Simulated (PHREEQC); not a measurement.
**Acid rinse or clean: speciation**

Dissolve 47 mmol/kgw HCl, 130 mmol/kgw AlCl3 and 0.42 mmol/kgw CuCl2 at 55 °C. It is in equilibrium with CO2 at log p = -1 (atm). Otherwise closed; pH follows from the charge balance.

Computed with PHREEQC (ion-association model, wateq4f.dat).

Task: Give the saturation index SI = log(IAP/K) of Gibbsite (Al(OH)3), Boehmite (AlOOH), before anything precipitates. Which could form?

Result: Gibbsite -4.29; Boehmite -4.40. All of them are undersaturated. (pH 1.46.)

The ionic strength is past about 0.7 mol/kgw, beyond the range of this activity model, so the values are rough. Away from 25 °C the constants follow the database's enthalpies or fits; those with neither stay at their 25 °C values.

A positive SI says that a solid can form, not how fast.
